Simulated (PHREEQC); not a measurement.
PHREEQC input (ion-association model, wateq4f.dat):

```
SOLUTION_SPECIES
  PO4-3 + 3H+ = H3PO4  # constants of phreeqc.dat
    -log_k 21.721
    -delta_h -10.1 kJ
SOLUTION 1
  temp 85
  units mol/kgw
  pH 7 charge
  Cl 0.0082
  N(-3) 0.0082
  P 0.0027
  Na 0.0054
END
```

Output:

```
Initial solution 1.

-----------------------------Solution composition------------------------------

	Elements           Molality       Moles

	Cl                8.200e-03   8.200e-03
	N(-3)             8.200e-03   8.200e-03
	Na                5.400e-03   5.400e-03
	P                 2.700e-03   2.700e-03

----------------------------Description of solution----------------------------

                                       pH  =   7.013      Charge balance
                                       pe  =   4.000
                        Activity of water  =   1.000
                 Ionic strength (mol/kgw)  =   1.390e-02
                       Mass of water (kg)  =   1.000e+00
                 Total alkalinity (eq/kg)  =   2.700e-03
                       Temperature (°C)  =  85.00
                  Electrical balance (eq)  =   5.210e-14
 Percent error, 100*(Cat-|An|)/(Cat+|An|)  =   0.00
                               Iterations  =   8
                                  Total H  = 1.110479e+02
                                  Total O  = 5.551702e+01

----------------------------Distribution of species----------------------------

                                               Log       Log       Log    mole V
   Species          Molality    Activity  Molality  Activity     Gamma  cm³/mol

   OH-             3.575e-06   3.116e-06    -5.447    -5.506    -0.060     (0)
   H+              1.090e-07   9.711e-08    -6.963    -7.013    -0.050      0.00
   H2O             5.551e+01   9.996e-01     1.744    -0.000     0.000     18.60
Cl            8.200e-03
   Cl-             8.200e-03   7.149e-03    -2.086    -2.146    -0.060     (0)
H(0)          8.094e-26
   H2              4.047e-26   4.060e-26   -25.393   -25.391     0.001     (0)
N(-3)         8.200e-03
   NH4+            7.010e-03   6.126e-03    -2.154    -2.213    -0.059     (0)
   NH3             1.190e-03   1.190e-03    -2.924    -2.924     0.000     (0)
Na            5.400e-03
   Na+             5.391e-03   4.720e-03    -2.268    -2.326    -0.058     (0)
   NaHPO4-         9.291e-06   8.166e-06    -5.032    -5.088    -0.056     (0)
O(0)          6.634e-26
   O2              3.317e-26   3.328e-26   -25.479   -25.478     0.001     (0)
P             2.700e-03
   HPO4-2          1.497e-03   8.873e-04    -2.825    -3.052    -0.227     (0)
   H2PO4-          1.194e-03   1.049e-03    -2.923    -2.979    -0.056     (0)
   NaHPO4-         9.291e-06   8.166e-06    -5.032    -5.088    -0.056     (0)
   PO4-3           3.626e-08   1.118e-08    -7.441    -7.952    -0.511     (0)
   H3PO4           2.712e-08   2.721e-08    -7.567    -7.565     0.001     (0)

------------------------------Saturation indices-------------------------------

  Phase               SI** log IAP   log K(358 K,   1 atm)

  H2(g)           -22.03    -25.39   -3.37  H2
  H2O(g)           -0.22     -0.00    0.22  H2O
  Halite           -6.17     -4.47    1.69  NaCl
  NH3(g)           -3.69     -2.92    0.77  NH3
  O2(g)           -22.37    -25.48   -3.11  O2

**For a gas, SI = log10(fugacity). Fugacity = pressure * phi / 1 atm.
  For ideal gases, phi = 1.
```

Precipitation was switched off in this run. H3PO4, which wateq4f.dat lacks, is added to it with the constant of phreeqc.dat. Constants without temperature data keep their 25 °C values here. Rows of some solids may be left out of the saturation table. The pe isn't typed and stays at its default of 4, so the indices of metals, sulfur and redox gases mean little. Solids whose constants lack an enthalpy keep their 25 °C log K in the table.
